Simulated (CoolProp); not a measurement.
CF3OCH3 (HFE-143m) along the isotherm 128.25 °C: fugacity coefficient from the reference equation and from simpler models built on Tc = 104.8 °C, pc = 36.45 bar, ω = 0.289; each cubic takes its own stable root.

Computed with CoolProp (reference Helmholtz-energy equation of state, Akasaka 2012).

```
p (bar)          phase  reference  van der Waals  Redlich-Kwong  Soave-Redlich-Kwong  Peng-Robinson
-------  -------------  ---------  -------------  -------------  -------------------  -------------
0.228              gas     0.9981         0.9984         0.9982               0.9983         0.9980
0.405              gas     0.9967         0.9972         0.9968               0.9969         0.9965
0.72               gas     0.9941         0.9949         0.9944               0.9945         0.9938
1.28               gas     0.9896         0.9910         0.9900               0.9903         0.9891
2.28               gas     0.9814         0.9840         0.9822               0.9828         0.9806
4.05               gas     0.9671         0.9716         0.9684               0.9695         0.9657
7.2                gas     0.9419         0.9496         0.9442               0.9461         0.9394
12.8               gas     0.8978         0.9107         0.9016               0.9050         0.8939
22.8               gas     0.8211         0.8413         0.8273               0.8334         0.8156
40.5     supercritical     0.6898         0.7144         0.6978               0.7099         0.6847
72       supercritical     0.4865         0.5136         0.4995               0.5202         0.4933
```
